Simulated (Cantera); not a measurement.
A perfectly stirred reactor is fed with 6.43 % C₂H₄, 19.7 % O₂, 73.9 % N₂, equivalence ratio 0.98, at 7.20 bar; it is adiabatic with a 500 K inlet, and is followed from long to short residence time, starting on the burning branch (τ in s: 0.14, 0.057, 0.023, 0.0091, 0.0036, 0.0014, 0.00058, 0.00023, 9.2e-05, 3.7e-05, 1.5e-05).

Model: GRI-Mech 3.0 (53 species, 325 reactions), integrated in Cantera. GRI-Mech 3.0 was tuned for natural gas; its chemistry of ethylene as a main component is partial and can be far from experiment.

x: mole fraction; the columns are a selection and need not sum to one.

```json
[
 {"τ (s)": "0.14", "T (K)": "2515", "x C₂H₄": "1.05e-7", "x O₂": "0.00991", "x CH₂": "9.14e-9", "x HO₂": "2.72e-6", "x C₂H": "2.46e-9"},
 {"τ (s)": "0.057", "T (K)": "2514", "x C₂H₄": "___", "x O₂": "0.0100", "x CH₂": "___", "x HO₂": "2.76e-6", "x C₂H": "___"},
 {"τ (s)": "0.023", "T (K)": "2514", "x C₂H₄": "6.22e-7", "x O₂": "0.0103", "x CH₂": "5.48e-8", "x HO₂": "2.85e-6", "x C₂H": "1.45e-8"},
 {"τ (s)": "0.0091", "T (K)": "2511", "x C₂H₄": "1.52e-6", "x O₂": "0.0109", "x CH₂": "1.35e-7", "x HO₂": "3.03e-6", "x C₂H": "3.50e-8"},
 {"τ (s)": "0.0036", "T (K)": "2503", "x C₂H₄": "3.62e-6", "x O₂": "0.0119", "x CH₂": "3.26e-7", "x HO₂": "3.36e-6", "x C₂H": "8.09e-8"},
 {"τ (s)": "0.0014", "T (K)": "2482", "x C₂H₄": "___", "x O₂": "___", "x CH₂": "___", "x HO₂": "___", "x C₂H": "___"},
 {"τ (s)": "0.00058", "T (K)": "2447", "x C₂H₄": "1.74e-5", "x O₂": "0.0156", "x CH₂": "1.58e-6", "x HO₂": "5.20e-6", "x C₂H": "3.37e-7"},
 {"τ (s)": "0.00023", "T (K)": "2391", "x C₂H₄": "3.56e-5", "x O₂": "0.0186", "x CH₂": "3.15e-6", "x HO₂": "7.67e-6", "x C₂H": "6.05e-7"},
 {"τ (s)": "9.2e-5", "T (K)": "2317", "x C₂H₄": "7.14e-5", "x O₂": "0.0224", "x CH₂": "5.91e-6", "x HO₂": "1.24e-5", "x C₂H": "1.02e-6"},
 {"τ (s)": "3.7e-5", "T (K)": "2226", "x C₂H₄": "0.000150", "x O₂": "0.0271", "x CH₂": "1.08e-5", "x HO₂": "2.10e-5", "x C₂H": "1.65e-6"},
 {"τ (s)": "1.5e-5", "T (K)": "2116", "x C₂H₄": "0.000352", "x O₂": "0.0339", "x CH₂": "2.03e-5", "x HO₂": "3.77e-5", "x C₂H": "2.62e-6"}
]
```

Problem. What belongs in the gaps?

Solution. 
- 0.057, x C₂H₄: 2.55e-7
- 0.057, x CH₂: 2.23e-8
- 0.057, x C₂H: 5.98e-9
- 0.0014, x C₂H₄: 8.39e-6
- 0.0014, x O₂: 0.0134
- 0.0014, x CH₂: 7.62e-7
- 0.0014, x HO₂: 4.01e-6
- 0.0014, x C₂H: 1.77e-7
